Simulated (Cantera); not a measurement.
An isothermal, constant-pressure homogeneous reactor starts with C₂H₆ : O₂ : N₂ = 0.0066 : 0.015 : 1 (molar parts), equivalence ratio 1.5, at 1225 K and 4.84 atm.

Computed with Cantera and GRI-Mech 3.0 (53 species, 325 reactions).

**Question.** Predict: x(C₂H₆) at 40.0 s; x(H₂O) at 40.0 s.

**Answer.** 
```json
{
  "x(C₂H₆) at 40.0 s": "2.70e-8 (gas-phase equilibrium <1e-12)",
  "x(H₂O) at 40.0 s": "0.0130 (gas-phase equilibrium 0.0105)"
}
```
